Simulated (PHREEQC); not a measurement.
PHREEQC input (ion-association model, phreeqc.dat):

```
SOLUTION 1
  temp 40
  units mol/kgw
  pH 7 charge
  N(-3) 0.001
  Si 0.017
  Na 0.034
END
```

Output (species under 1e-08 mol/kgw left out):

```
Initial solution 1.

-----------------------------Solution composition------------------------------

	Elements           Molality       Moles

	N(-3)             1.000e-03   1.000e-03
	Na                3.400e-02   3.400e-02
	Si                1.700e-02   1.700e-02

----------------------------Description of solution----------------------------

                                       pH  =  11.638      Charge balance
                                       pe  =   4.000
    Specific Conductance (µS/cm,  40°C)  = 5696
                        Density (g/cm³)  =   0.99449
                               Volume (L)  =   1.00823
                        Activity of water  =   0.999
                 Ionic strength (mol/kgw)  =   3.580e-02
                       Mass of water (kg)  =   1.000e+00
                 Total alkalinity (eq/kg)  =   3.500e-02
                       Temperature (°C)  =  40.00
                  Electrical balance (eq)  =  -8.561e-13
 Percent error, 100*(Cat-|An|)/(Cat+|An|)  =  -0.00
                               Iterations  =   8
                                  Total H  = 1.110801e+02
                                  Total O  = 5.558954e+01

----------------------------Distribution of species----------------------------

                                               Log       Log       Log    mole V
   Species          Molality    Activity  Molality  Activity     Gamma  cm³/mol

   OH-             1.533e-02   1.271e-02    -1.815    -1.896    -0.081     -3.58
   H2O             5.551e+01   9.989e-01     1.744    -0.000     0.000     18.16
N(-3)         1.000e-03
   NH3             9.982e-04   1.006e-03    -3.001    -2.997     0.004     24.80
   NH4+            1.809e-06   1.485e-06    -5.742    -5.828    -0.086     18.38
Na            3.400e-02
   Na+             3.400e-02   2.854e-02    -1.469    -1.545    -0.076     -0.62
Si            1.700e-02
   H3SiO4-         1.508e-02   1.257e-02    -1.822    -1.901    -0.079     28.32
   H2SiO4-2        1.796e-03   9.077e-04    -2.746    -3.042    -0.296     (0)
   H4SiO4          1.210e-04   1.220e-04    -3.917    -3.914     0.004     51.03

------------------------------Saturation indices-------------------------------

  Phase               SI** log IAP   log K(313 K,   1 atm)

  Chalcedony       -0.53     -3.91   -3.39  SiO2
  H2(g)           -31.36    -34.49   -3.13  H2
  H2O(g)           -1.14     -0.00    1.14  H2O
  NH3(g)           -4.50     -3.00    1.50  NH3
  O2(g)           -15.81    -18.80   -2.98  O2
  Quartz           -0.14     -3.91   -3.77  SiO2
  SiO2(a)          -1.32     -3.91   -2.59  SiO2

**For a gas, SI = log10(fugacity). Fugacity = pressure * phi / 1 atm.
  For ideal gases, phi = 1.
```

No solid was allowed to form. Away from 25 °C the constants follow the database's enthalpies or fits; those with neither stay at their 25 °C values. Rows of some solids may be left out of the saturation table. The pe isn't typed and stays at its default of 4, so the indices of metals, sulfur and redox gases mean little. The printed conductance leaves out ions that have no diffusion coefficient in the database. Solids whose constants lack an enthalpy keep their 25 °C log K in the table.
